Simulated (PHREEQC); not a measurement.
Part of a PHREEQC output (ion-association model, wateq4f.dat) (species under 1e-09 mol/kgw left out):

```
Initial solution 1.

-----------------------------Solution composition------------------------------

	Elements           Molality       Moles

	Cl                1.300e-02   1.300e-02
	Cu(2)             3.700e-01   3.700e-01
	Na                1.000e-02   1.000e-02
	S(6)              3.750e-01   3.750e-01
	Zn                6.500e-03   6.500e-03

----------------------------Description of solution----------------------------

                                       pH  =   4.378      Charge balance
                                       pe  =   4.000
                        Activity of water  =   0.990
                 Ionic strength (mol/kgw)  =   6.892e-01
                       Mass of water (kg)  =   1.000e+00
                 Total alkalinity (eq/kg)  =   5.576e-16
                       Temperature (°C)  =  25.00
                  Electrical balance (eq)  =  -1.387e-12
 Percent error, 100*(Cat-|An|)/(Cat+|An|)  =  -0.00
                               Iterations  =  18
                                  Total H  = 1.110129e+02
                                  Total O  = 5.700646e+01

----------------------------Distribution of species----------------------------

                                               Log       Log       Log    mole V
   Species          Molality    Activity  Molality  Activity     Gamma  cm³/mol

   H+              5.554e-05   4.188e-05    -4.255    -4.378    -0.123      0.00
   H2O             5.551e+01   9.904e-01     1.744    -0.004     0.000     18.07
Cl            1.300e-02
   Cl-             1.178e-02   7.324e-03    -1.929    -2.135    -0.206     (0)
   CuCl+           1.205e-03   7.558e-04    -2.919    -3.122    -0.203     (0)
   ZnCl+           1.287e-05   8.071e-06    -4.891    -5.093    -0.203     (0)
   CuCl2           2.537e-06   2.973e-06    -5.596    -5.527     0.069     (0)
   ZnCl2           5.281e-08   6.190e-08    -7.277    -7.208     0.069     (0)
   ZnOHCl          2.003e-09   2.348e-09    -8.698    -8.629     0.069     (0)
Cu(2)         3.700e-01
   CuSO4           2.002e-01   2.347e-01    -0.698    -0.630     0.069     (0)
   Cu+2            1.683e-01   3.834e-02    -0.774    -1.416    -0.642     (0)
   CuCl+           1.205e-03   7.558e-04    -2.919    -3.122    -0.203     (0)
   Cu2(OH)2+2      1.147e-04   3.597e-05    -3.940    -4.444    -0.504     (0)
   CuOH+           1.445e-05   9.067e-06    -4.840    -5.043    -0.203     (0)
   CuCl2           2.537e-06   2.973e-06    -5.596    -5.527     0.069     (0)
   Cu(OH)2         3.822e-07   4.479e-07    -6.418    -6.349     0.069     (0)
Na            1.000e-02
   Na+             8.640e-03   6.105e-03    -2.064    -2.214    -0.151     (0)
   NaSO4-          1.360e-03   9.171e-04    -2.866    -3.038    -0.171     (0)
S(6)          3.750e-01
   CuSO4           2.002e-01   2.347e-01    -0.698    -0.630     0.069     (0)
   SO4-2           1.663e-01   2.997e-02    -0.779    -1.523    -0.744     (0)
   ZnSO4           2.455e-03   2.877e-03    -2.610    -2.541     0.069     (0)
   Zn(SO4)2-2      2.235e-03   7.009e-04    -2.651    -3.154    -0.504     (0)
   NaSO4-          1.360e-03   9.171e-04    -2.866    -3.038    -0.171     (0)
   HSO4-           1.891e-04   1.221e-04    -3.723    -3.913    -0.190     (0)
Zn            6.500e-03
   ZnSO4           2.455e-03   2.877e-03    -2.610    -2.541     0.069     (0)
   Zn(SO4)2-2      2.235e-03   7.009e-04    -2.651    -3.154    -0.504     (0)
   Zn+2            1.797e-03   4.094e-04    -2.745    -3.388    -0.642     (0)
   ZnCl+           1.287e-05   8.071e-06    -4.891    -5.093    -0.203     (0)
   ZnCl2           5.281e-08   6.190e-08    -7.277    -7.208     0.069     (0)
   ZnOH+           1.419e-08   1.062e-08    -7.848    -7.974    -0.126     (0)
   ZnOHCl          2.003e-09   2.348e-09    -8.698    -8.629     0.069     (0)

------------------------------Saturation indices-------------------------------

  Phase               SI** log IAP   log K(298 K,   1 atm)

  Antlerite         3.43     11.72    8.29  Cu3(OH)4SO4
  Atacamite         0.81      8.15    7.34  Cu2(OH)3Cl
  Bianchite        -3.17     -4.94   -1.76  ZnSO4:6H2O
  Brochantite       3.71     19.05   15.34  Cu4(OH)6SO4
  Chalcanthite     -0.32     -2.96   -2.64  CuSO4:5H2O
  Cu(OH)2          -1.31      7.33    8.64  Cu(OH)2
  CuOCuSO4         -7.13      4.40   11.53  CuO:CuSO4
  CuSO4            -5.95     -2.94    3.01  CuSO4
  Goslarite        -2.98     -4.94   -1.96  ZnSO4:7H2O
  H2(g)           -16.76    -19.91   -3.15  H2
  H2O(g)           -1.51     -0.00    1.51  H2O
  Halite           -5.93     -4.35    1.58  NaCl
  Langite           2.26     19.05   16.79  Cu4(OH)6SO4:H2O
  Melanothallite   -9.42     -5.69    3.73  CuCl2
  Mirabilite       -4.88     -5.99   -1.11  Na2SO4:10H2O
  O2(g)           -49.68    -52.58   -2.89  O2
  Tenorite         -0.28      7.34    7.62  CuO
  Thenardite       -5.77     -5.95   -0.18  Na2SO4
  Zincite(c)       -5.78      5.36   11.14  ZnO
  Zincosite        -7.92     -4.91    3.01  ZnSO4
  Zn(OH)2-a        -7.09      5.36   12.45  Zn(OH)2
  Zn(OH)2-b        -6.39      5.36   11.75  Zn(OH)2
  Zn(OH)2-c        -6.84      5.36   12.20  Zn(OH)2
  Zn(OH)2-e        -6.14      5.36   11.50  Zn(OH)2
  Zn(OH)2-g        -6.35      5.36   11.71  Zn(OH)2
  Zn2(OH)2SO4      -7.05      0.45    7.50  Zn2(OH)2SO4
  Zn2(OH)3Cl      -10.99      4.21   15.20  Zn2(OH)3Cl
  Zn3O(SO4)2      -23.48     -4.46   19.02  ZnO:2ZnSO4
  Zn4(OH)6SO4     -17.23     11.17   28.40  Zn4(OH)6SO4
  Zn5(OH)8Cl2     -24.72     13.78   38.50  Zn5(OH)8Cl2
  ZnCl2           -14.69     -7.66    7.03  ZnCl2
  ZnMetal         -37.14    -11.39   25.76  Zn
  ZnO(a)           -5.95      5.36   11.31  ZnO
  ZnSO4:H2O        -4.35     -4.92   -0.57  ZnSO4:H2O

**For a gas, SI = log10(fugacity). Fugacity = pressure * phi / 1 atm.
  For ideal gases, phi = 1.
```

Problem. What share of the Cu does its main species hold, and what mean charge does dissolved Cu carry?

Solution. CuSO4 holds 54 % of the Cu; over all its species the charge per Cu is 0.91.

No solid was allowed to form. Saturation is exceeded, for instance for Antlerite, Brochantite; the values hold only as long as no solid forms. Species that the database lacks are ignored. Rows of some solids may be left out of the saturation table. The pe isn't typed and stays at its default of 4, so the indices of metals, sulfur and redox gases mean little.
